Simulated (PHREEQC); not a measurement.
**Geothermal or formation water: an equilibrium model**

Synthetic water in mg/kgw, 50 °C, pH 6.14, pe 11.2: Na 2290; K 311; Ca 12.8; Mg 97.5; Cl 3920; S(6) as SO4 165; Alkalinity as HCO3 12.1; Ba 2.75; Sr 60.5.

Valence states are taken as typed.

The numbers come from PHREEQC with the ion-association model, wateq4f.dat.

This is a speciation only: nothing precipitates in the calculation.

### Question
Predict the charge-balance error.

### Answer
charge-balance error 1.5 %.

### Question
In which forms is Ca present?

### Answer
Ca+2 97 %, CaSO4 3.3 % of the Ca.

The solution is supersaturated, for example in Barite, so a real one may precipitate; this is no full list. Species that the database lacks are ignored. Away from 25 °C the constants follow the database's enthalpies or fits; those with neither stay at their 25 °C values.
